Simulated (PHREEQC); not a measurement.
PHREEQC input (ion-association model, phreeqc.dat):

```
SOLUTION 1
  temp 20
  units mol/kgw
  pH 7 charge
  F 0.0295
  Si 0.003
  B 0.00145
  S(6) 2.2e-05
END
```

Output (species under 1e-08 mol/kgw left out):

```
Initial solution 1.

-----------------------------Solution composition------------------------------

	Elements           Molality       Moles

	B                 1.450e-03   1.450e-03
	F                 2.950e-02   2.950e-02
	S(6)              2.200e-05   2.200e-05
	Si                3.000e-03   3.000e-03

----------------------------Description of solution----------------------------

                                       pH  =   2.138      Charge balance
                                       pe  =   4.000
    Specific Conductance (µS/cm,  20°C)  = 2338
                        Density (g/cm³)  =   0.99869
                               Volume (L)  =   1.00200
                        Activity of water  =   1.000
                 Ionic strength (mol/kgw)  =   1.100e-02
                       Mass of water (kg)  =   1.000e+00
                 Total alkalinity (eq/kg)  =  -2.954e-02
                       Temperature (°C)  =  20.00
                  Electrical balance (eq)  =   2.208e-14
 Percent error, 100*(Cat-|An|)/(Cat+|An|)  =   0.00
                               Iterations  =   9
                                  Total H  = 1.110267e+02
                                  Total O  = 5.550683e+01

----------------------------Distribution of species----------------------------

                                               Log       Log       Log    mole V
   Species          Molality    Activity  Molality  Activity     Gamma  cm³/mol

   H+              7.992e-03   7.280e-03    -2.097    -2.138    -0.041      0.00
   H2O             5.551e+01   9.997e-01     1.744    -0.000     0.000     18.05
B             1.450e-03
   BF4-            1.232e-03   1.107e-03    -2.909    -2.956    -0.046     (0)
   H3BO3           1.318e-04   1.321e-04    -3.880    -3.879     0.001     38.83
   BF3OH-          7.196e-05   6.467e-05    -4.143    -4.189    -0.046     (0)
   BF2(OH)2-       1.432e-05   1.287e-05    -4.844    -4.890    -0.046     (0)
   BF(OH)3-        3.181e-08   2.859e-08    -7.497    -7.544    -0.046     (0)
F             2.950e-02
   HF              5.711e-03   5.725e-03    -2.243    -2.242     0.001     12.26
   SiF6-2          2.992e-03   1.972e-03    -2.524    -2.705    -0.181     42.49
   BF4-            1.232e-03   1.107e-03    -2.909    -2.956    -0.046     (0)
   F-              6.393e-04   5.732e-04    -3.194    -3.242    -0.047     -1.32
   BF3OH-          7.196e-05   6.467e-05    -4.143    -4.189    -0.046     (0)
   BF2(OH)2-       1.432e-05   1.287e-05    -4.844    -4.890    -0.046     (0)
   HF2-            1.344e-05   1.208e-05    -4.872    -4.918    -0.046     21.87
   BF(OH)3-        3.181e-08   2.859e-08    -7.497    -7.544    -0.046     (0)
S(6)          2.200e-05
   SO4-2           1.501e-05   9.881e-06    -4.824    -5.005    -0.181     14.06
   HSO4-           6.993e-06   6.285e-06    -5.155    -5.202    -0.046     39.97
Si            3.000e-03
   SiF6-2          2.992e-03   1.972e-03    -2.524    -2.705    -0.181     42.49
   H4SiO4          8.155e-06   8.176e-06    -5.089    -5.087     0.001     52.53

------------------------------Saturation indices-------------------------------

  Phase               SI** log IAP   log K(293 K,   1 atm)

  Chalcedony       -1.48     -5.09   -3.61  SiO2
  H2(g)           -12.32    -15.40   -3.09  H2
  H2O(g)           -1.63     -0.00    1.63  H2O
  O2(g)           -60.36    -63.21   -2.85  O2
  Quartz           -1.03     -5.09   -4.06  SiO2
  SiO2(a)          -2.33     -5.09   -2.75  SiO2

**For a gas, SI = log10(fugacity). Fugacity = pressure * phi / 1 atm.
  For ideal gases, phi = 1.
```

Precipitation was switched off in this run. Complexes and solids missing from the database can't appear. SiF6-2 is the database's only silicon fluoride. Real BF4- forms and hydrolyses slowly; the run takes it at equilibrium. Rows of some solids may be left out of the saturation table. The pe isn't typed and stays at its default of 4, so the indices of metals, sulfur and redox gases mean little. The printed conductance leaves out ions that have no diffusion coefficient in the database.
